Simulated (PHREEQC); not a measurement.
0.68 g of hydrous ferric oxide (600 m²/g; 0.2 weak and 0.005 strong sites per Fe, Dzombak-Morel constants, diffuse double layer) in 1 kg of water with 0.001 mol/kgw of an inert sodium salt and 9.2e-05 mol H3BO3 and 0.0011 mol NaAsO2, at 25 °C; the pH is set by adding NaOH or the inert anion's acid. No oxygen is let in. No CO2 enters from the air. Nothing may precipitate in this run.

Equilibrium calculation in PHREEQC: ion-association model, wateq4f.dat.

Q: Predict surface charge σ (C/m²) at pH = 6.33, 7, 9.

A: 
```json
[
 {"pH": "6.33", "surface charge σ (C/m²)": "0.015"},
 {"pH": "7", "surface charge σ (C/m²)": "0.008"},
 {"pH": "9", "surface charge σ (C/m²)": "-0.006"}
]
```

The oxide is taken as insoluble; below pH 4 it would dissolve.
